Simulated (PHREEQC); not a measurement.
Part of a PHREEQC output (ion-association model, phreeqc.dat) (species under 1e-09 mol/kgw left out):

```
Initial solution 1.

-----------------------------Solution composition------------------------------

	Elements           Molality       Moles

	Cl                6.700e-02   6.700e-02
	F                 1.700e-02   1.700e-02
	K                 6.700e-02   6.700e-02
	Na                1.640e-03   1.640e-03
	P                 8.200e-04   8.200e-04

----------------------------Description of solution----------------------------

                                       pH  =   2.551      Charge balance
                                       pe  =   4.000
    Specific Conductance (µS/cm,  20°C)  = 8747
                        Density (g/cm³)  =   1.00165
                               Volume (L)  =   1.00380
                        Activity of water  =   0.997
                 Ionic strength (mol/kgw)  =   7.198e-02
                       Mass of water (kg)  =   1.000e+00
                 Total alkalinity (eq/kg)  =  -1.618e-02
                       Temperature (°C)  =  20.00
                  Electrical balance (eq)  =  -2.494e-16
 Percent error, 100*(Cat-|An|)/(Cat+|An|)  =  -0.00
                               Iterations  =   9
                                  Total H  = 1.110303e+02
                                  Total O  = 5.550950e+01

----------------------------Distribution of species----------------------------

                                               Log       Log       Log    mole V
   Species          Molality    Activity  Molality  Activity     Gamma  cm³/mol

   H+              3.347e-03   2.811e-03    -2.475    -2.551    -0.076      0.00
   H2O             5.551e+01   9.973e-01     1.744    -0.001     0.000     18.05
Cl            6.700e-02
   Cl-             6.700e-02   5.302e-02    -1.174    -1.276    -0.102     18.12
F             1.700e-02
   HF              1.245e-02   1.266e-02    -1.905    -1.898     0.007     12.26
   F-              4.168e-03   3.282e-03    -2.380    -2.484    -0.104     -1.17
   HF2-            1.907e-04   1.528e-04    -3.720    -3.816    -0.096     22.02
   NaF             2.450e-06   2.491e-06    -5.611    -5.604     0.007      7.06
K             6.700e-02
   K+              6.700e-02   5.289e-02    -1.174    -1.277    -0.103      9.03
   KHPO4-          1.386e-09   1.121e-09    -8.858    -8.950    -0.092     38.78
Na            1.640e-03
   Na+             1.638e-03   1.319e-03    -2.786    -2.880    -0.094     -1.43
   NaF             2.450e-06   2.491e-06    -5.611    -5.604     0.007      7.06
P             8.200e-04
   H2PO4-          6.259e-04   5.064e-04    -3.203    -3.295    -0.092     33.61
   H3PO4           1.940e-04   1.973e-04    -3.712    -3.705     0.007     47.12
   HPO4-2          2.590e-08   1.087e-08    -7.587    -7.964    -0.377      7.71
   KHPO4-          1.386e-09   1.121e-09    -8.858    -8.950    -0.092     38.78

------------------------------Saturation indices-------------------------------

  Phase               SI** log IAP   log K(293 K,   1 atm)

  H2(g)           -13.14    -16.23   -3.09  H2
  H2O(g)           -1.63     -0.00    1.63  H2O
  Halite           -5.72     -4.16    1.57  NaCl
  O2(g)           -58.71    -61.56   -2.85  O2
  Sylvite          -3.43     -2.55    0.87  KCl

**For a gas, SI = log10(fugacity). Fugacity = pressure * phi / 1 atm.
  For ideal gases, phi = 1.
```

Problem. What share of the F does its main species hold, and what mean charge does dissolved F carry?

Solution. HF holds 73 % of the F; over all its species the charge per F is -0.26.

Precipitation was switched off in this run. Rows of some solids may be left out of the saturation table. The pe isn't typed and stays at its default of 4, so the indices of metals, sulfur and redox gases mean little.
